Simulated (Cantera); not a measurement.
An isothermal, constant-pressure homogeneous reactor starts with C2H4 : O2 : N2 = 0.0053 : 0.011 : 1 (molar parts), equivalence ratio 1.4, at 1150 K and 10.0 bar. Integrator tolerance rtol = 1e-08.

Cantera simulation using GRI-Mech 3.0 (53 species, 325 reactions); the numbers are that mechanism's predictions, not measurements. GRI-Mech 3.0 was tuned for natural gas; its chemistry of ethylene as a main component is partial and can be far from experiment.

Problem. What does this change do: 0.069 parts H2O added?

Solution. 
```tsv
quantity	before	after
x(C2H4) at 100 s	7.47e-6 (gas-phase equilibrium <1e-12)	2.23e-5 (gas-phase equilibrium <1e-12)
x(O2) at 100 s	3.11e-10 (gas-phase equilibrium <1e-12)	<1e-12 (gas-phase equilibrium <1e-12)
x(OH) at 100 s	2.40e-11 (gas-phase equilibrium 1.23e-11)	3.31e-10 (gas-phase equilibrium 1.06e-10)
x(N2O) at 100 s	<1e-12 (gas-phase equilibrium <1e-12)	<1e-12 (gas-phase equilibrium <1e-12)
x(CO) at 100 s	0.00682 (gas-phase equilibrium 0.00502)	0.00239 (gas-phase equilibrium 0.00121)
x(H2O) at 100 s	0.00800 (gas-phase equilibrium 0.00580)	0.0669 (gas-phase equilibrium 0.0652)
```

Problem. What does this change do: O2 0.011 to 0.0054 parts?

Solution. 
```csv
quantity,before,after
x(C2H4) at 100 s,7.47e-6 (gas-phase equilibrium <1e-12),0.000605 (gas-phase equilibrium 2.03e-10)
x(O2) at 100 s,3.11e-10 (gas-phase equilibrium <1e-12),<1e-12 (gas-phase equilibrium <1e-12)
x(OH) at 100 s,2.40e-11 (gas-phase equilibrium 1.23e-11),2.24e-11 (gas-phase equilibrium <1e-12)
x(N2O) at 100 s,<1e-12 (gas-phase equilibrium <1e-12),<1e-12 (gas-phase equilibrium <1e-12)
x(CO) at 100 s,0.00682 (gas-phase equilibrium 0.00502),0.00587 (gas-phase equilibrium 0.0103)
x(H2O) at 100 s,0.00800 (gas-phase equilibrium 0.00580),0.00315 (gas-phase equilibrium 0.000113)
```

Problem. What does this change do: C2H4 0.0053 to 0.012 parts?

Solution. 
```
quantity                                             before                                    after
----------------  -----------------------------------------  ---------------------------------------
x(C2H4) at 100 s     7.47e-6 (gas-phase equilibrium <1e-12)  0.00187 (gas-phase equilibrium 1.61e-6)
x(O2) at 100 s      3.11e-10 (gas-phase equilibrium <1e-12)    <1e-12 (gas-phase equilibrium <1e-12)
x(OH) at 100 s    2.40e-11 (gas-phase equilibrium 1.23e-11)  3.57e-11 (gas-phase equilibrium <1e-12)
x(N2O) at 100 s       <1e-12 (gas-phase equilibrium <1e-12)    <1e-12 (gas-phase equilibrium <1e-12)
x(CO) at 100 s      0.00682 (gas-phase equilibrium 0.00502)    0.0112 (gas-phase equilibrium 0.0210)
x(H2O) at 100 s     0.00800 (gas-phase equilibrium 0.00580)  0.00593 (gas-phase equilibrium 9.35e-6)
```
